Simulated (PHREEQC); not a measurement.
Part of a PHREEQC output (ion-association model, wateq4f.dat) (species under 1e-09 mol/kgw left out):

```
Initial solution 1.

-----------------------------Solution composition------------------------------

	Elements           Molality       Moles

	F                 1.500e-02   1.500e-02
	S(6)              3.600e-03   3.600e-03
	Zn                3.600e-03   3.600e-03

----------------------------Description of solution----------------------------

                                       pH  =   2.564      Charge balance
                                       pe  =   4.000
                        Activity of water  =   1.000
                 Ionic strength (mol/kgw)  =   1.421e-02
                       Mass of water (kg)  =   1.000e+00
                 Total alkalinity (eq/kg)  =  -1.500e-02
                       Temperature (°C)  =  20.00
                  Electrical balance (eq)  =  -4.340e-13
 Percent error, 100*(Cat-|An|)/(Cat+|An|)  =  -0.00
                               Iterations  =   7
                                  Total H  = 1.110274e+02
                                  Total O  = 5.552062e+01

----------------------------Distribution of species----------------------------

                                               Log       Log       Log    mole V
   Species          Molality    Activity  Molality  Activity     Gamma  cm³/mol

   H+              3.025e-03   2.730e-03    -2.519    -2.564    -0.045      0.00
   H2O             5.551e+01   9.996e-01     1.744    -0.000     0.000     18.05
F             1.500e-02
   HF              1.071e-02   1.074e-02    -1.970    -1.969     0.001     (0)
   F-              3.241e-03   2.868e-03    -2.489    -2.542    -0.053     (0)
   H2F2            3.582e-04   3.594e-04    -3.446    -3.444     0.001     (0)
   HF2-            1.281e-04   1.134e-04    -3.892    -3.945    -0.053     (0)
   ZnF+            7.817e-05   6.940e-05    -4.107    -4.159    -0.052     (0)
S(6)          3.600e-03
   SO4-2           2.505e-03   1.572e-03    -2.601    -2.803    -0.202     (0)
   ZnSO4           6.450e-04   6.471e-04    -3.190    -3.189     0.001     (0)
   HSO4-           4.220e-04   3.750e-04    -3.375    -3.426    -0.051     (0)
   Zn(SO4)2-2      1.385e-05   8.600e-06    -4.859    -5.065    -0.207     (0)
Zn            3.600e-03
   Zn+2            2.863e-03   1.826e-03    -2.543    -2.739    -0.195     (0)
   ZnSO4           6.450e-04   6.471e-04    -3.190    -3.189     0.001     (0)
   ZnF+            7.817e-05   6.940e-05    -4.107    -4.159    -0.052     (0)
   Zn(SO4)2-2      1.385e-05   8.600e-06    -4.859    -5.065    -0.207     (0)

------------------------------Saturation indices-------------------------------

  Phase               SI** log IAP   log K(293 K,   1 atm)

  Bianchite        -3.78     -5.54   -1.76  ZnSO4:6H2O
  Goslarite        -3.54     -5.54   -2.00  ZnSO4:7H2O
  H2(g)           -13.13    -16.26   -3.13  H2
  H2O(g)           -1.64     -0.00    1.64  H2O
  O2(g)           -58.66    -61.51   -2.85  O2
  Zincite(c)       -9.02      2.39   11.41  ZnO
  Zincosite        -8.79     -5.54    3.25  ZnSO4
  Zn(OH)2-a       -10.06      2.39   12.45  Zn(OH)2
  Zn(OH)2-b        -9.36      2.39   11.75  Zn(OH)2
  Zn(OH)2-c        -9.81      2.39   12.20  Zn(OH)2
  Zn(OH)2-e        -9.11      2.39   11.50  Zn(OH)2
  Zn(OH)2-g        -9.32      2.39   11.71  Zn(OH)2
  Zn2(OH)2SO4     -10.65     -3.15    7.50  Zn2(OH)2SO4
  Zn3O(SO4)2      -28.49     -8.70   19.80  ZnO:2ZnSO4
  Zn4(OH)6SO4     -26.78      1.62   28.40  Zn4(OH)6SO4
  ZnF2             -6.47     -7.82   -1.36  ZnF2
  ZnMetal         -36.96    -10.74   26.22  Zn
  ZnO(a)           -8.92      2.39   11.31  ZnO
  ZnSO4:H2O        -5.11     -5.54   -0.44  ZnSO4:H2O

**For a gas, SI = log10(fugacity). Fugacity = pressure * phi / 1 atm.
  For ideal gases, phi = 1.
```

Problem. What share of the S does its main species hold, and what mean charge does dissolved S carry?

Solution. SO4-2 holds 70 % of the S; over all its species the charge per S is -1.52.

No solid was allowed to form. Rows of some solids may be left out of the saturation table. The pe isn't typed and stays at its default of 4, so the indices of metals, sulfur and redox gases mean little.
